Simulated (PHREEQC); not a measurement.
PHREEQC input (ion-association model, phreeqc.dat):

```
SOLUTION 1
  temp 25
  units mmol/kgw
  pH 7 charge
  S(6) 6.2
  Fe(2) 2.7
  Na 0.6
END
```

Output (species under 1e-10 mol/kgw left out):

```
Initial solution 1.

-----------------------------Solution composition------------------------------

	Elements           Molality       Moles

	Fe(2)             2.700e-03   2.700e-03
	Na                6.000e-04   6.000e-04
	S(6)              6.200e-03   6.200e-03

----------------------------Description of solution----------------------------

                                       pH  =   2.342      Charge balance
                                       pe  =   4.000
    Specific Conductance (µS/cm,  25°C)  = 2478
                        Density (g/cm³)  =   0.99773
                               Volume (L)  =   1.00305
                        Activity of water  =   1.000
                 Ionic strength (mol/kgw)  =   1.621e-02
                       Mass of water (kg)  =   1.000e+00
                 Total alkalinity (eq/kg)  =  -6.400e-03
                       Temperature (°C)  =  25.00
                  Electrical balance (eq)  =   1.204e-13
 Percent error, 100*(Cat-|An|)/(Cat+|An|)  =   0.00
                               Iterations  =   9
                                  Total H  = 1.110188e+02
                                  Total O  = 5.553102e+01

----------------------------Distribution of species----------------------------

                                               Log       Log       Log    mole V
   Species          Molality    Activity  Molality  Activity     Gamma  cm³/mol

   H+              5.073e-03   4.551e-03    -2.295    -2.342    -0.047      0.00
   H2O             5.551e+01   9.998e-01     1.744    -0.000     0.000     18.07
Fe(2)         2.700e-03
   Fe+2            2.084e-03   1.292e-03    -2.681    -2.889    -0.208    -21.86
   FeSO4           5.953e-04   5.975e-04    -3.225    -3.224     0.002     18.97
   FeHSO4+         2.029e-05   1.788e-05    -4.693    -4.748    -0.055     (0)
   FeOH+           1.016e-10   8.977e-11    -9.993   -10.047    -0.054     (0)
Na            6.000e-04
   Na+             5.923e-04   5.229e-04    -3.227    -3.282    -0.054     -1.34
   NaSO4-          7.698e-06   6.814e-06    -5.114    -5.167    -0.053     14.57
S(6)          6.200e-03
   SO4-2           4.270e-03   2.600e-03    -2.370    -2.585    -0.215     14.87
   HSO4-           1.306e-03   1.151e-03    -2.884    -2.939    -0.055     40.37
   FeSO4           5.953e-04   5.975e-04    -3.225    -3.224     0.002     18.97
   FeHSO4+         2.029e-05   1.788e-05    -4.693    -4.748    -0.055     (0)
   NaSO4-          7.698e-06   6.814e-06    -5.114    -5.167    -0.053     14.57

------------------------------Saturation indices-------------------------------

  Phase               SI** log IAP   log K(298 K,   1 atm)

  H2(g)           -12.73    -15.83   -3.10  H2
  H2O(g)           -1.50     -0.00    1.50  H2O
  Melanterite      -3.27     -5.47   -2.21  FeSO4:7H2O
  O2(g)           -57.82    -60.71   -2.89  O2

**For a gas, SI = log10(fugacity). Fugacity = pressure * phi / 1 atm.
  For ideal gases, phi = 1.
```

No solid was allowed to form. Species that the database lacks are ignored. Rows of some solids may be left out of the saturation table. The pe isn't typed and stays at its default of 4, so the indices of metals, sulfur and redox gases mean little.
